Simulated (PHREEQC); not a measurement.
0.44 g of hydrous ferric oxide (600 m²/g; 0.2 weak and 0.005 strong sites per Fe, Dzombak-Morel constants, diffuse double layer) in 1 kg of water with 0.001 mol/kgw of an inert sodium salt and 0.36 mmol/kgw NaH2PO4, 0.0019 mmol/kgw CdCl2 and 0.085 mmol/kgw NaF, at 25 °C; the pH is set by adding NaOH or the inert anion's acid. Oxygen alone is held at its pressure in air (log pO2 = -0.68). The system is closed to CO2. Precipitation was switched off in this run.

The series has 13 steps of pH, from 4 to 12.

Computed with PHREEQC (ion-association model, wateq4f.dat).

Q: Near which pH is half of the P sorbed, and on which side is more sorbed?

A: Near pH 8.8, with more sorbed at lower pH.

Q: Near which pH is half of the Cd sorbed, and on which side is more sorbed?

A: Near pH 5.8, with more sorbed at higher pH.

Q: Near which pH is half of the F sorbed, and on which side is more sorbed?

A: Near pH 5.1, with more sorbed at lower pH.

H3PO4, which wateq4f.dat lacks, is added to it with the constant of phreeqc.dat. The database has no phosphate complexes of Cd.
